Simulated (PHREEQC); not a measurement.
# Nickel, zinc or cadmium bath: an equilibrium model

Dissolve 0.0038 mol/kgw ZnCl2 and 0.04 mol/kgw NaOH at 79 °C. Closed to the air; pH follows from the charge balance.

The numbers come from PHREEQC with the ion-association model, wateq4f.dat.

**Question.** Give the saturation index SI = log(IAP/K) of Halite (NaCl), Zincite(c) (ZnO), before anything precipitates. Which could form?

**Answer.** Halite -5.38; Zincite(c) +5.63. Supersaturated: Zincite(c). (pH 11.04.)

At this temperature some constants are extrapolated from 25 °C, and those without enthalpy data are left unchanged.

A positive SI says that a solid can form, not how fast.
